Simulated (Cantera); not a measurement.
Mixture: C2H4 : O2 : N2 = 1 : 2.5 : 14.5 (molar parts), at 4.80 bar, adiabatic and at constant pressure. Ignition delay is the time to a rise of 400 K.

Detailed kinetics in Cantera: GRI-Mech 3.0 (53 species, 325 reactions). GRI-Mech 3.0 was tuned for natural gas; its chemistry of ethylene as a main component is partial and can be far from experiment.

Question: What does this change do: pressure from 4.80 bar to 1.01 bar?

Answer: 
```json
[
 {"quantity": "delay at 1250 K", "before": "0.260 ms", "after": "0.218 ms"},
 {"quantity": "delay at 1450 K", "before": "14.4 µs", "after": "49.6 µs"},
 {"quantity": "delay at 1650 K", "before": "5.54 µs", "after": "23.3 µs"},
 {"quantity": "delay at 1850 K", "before": "3.05 µs", "after": "13.5 µs"},
 {"quantity": "apparent activation energy between 1750 and 1950 K", "before": "73 kJ/mol", "after": "69 kJ/mol"}
]
```

Question: What does this change do: pressure from 4.80 bar to 10.0 bar?

Answer: 
| quantity | before | after |
|---|---|---|
| delay at 1250 K | 0.260 ms | 0.336 ms |
| delay at 1450 K | 14.4 µs | 9.91 µs |
| delay at 1650 K | 5.54 µs | 3.00 µs |
| delay at 1850 K | 3.05 µs | 1.56 µs |
| apparent activation energy between 1750 and 1950 K | 73 kJ/mol | 78 kJ/mol |
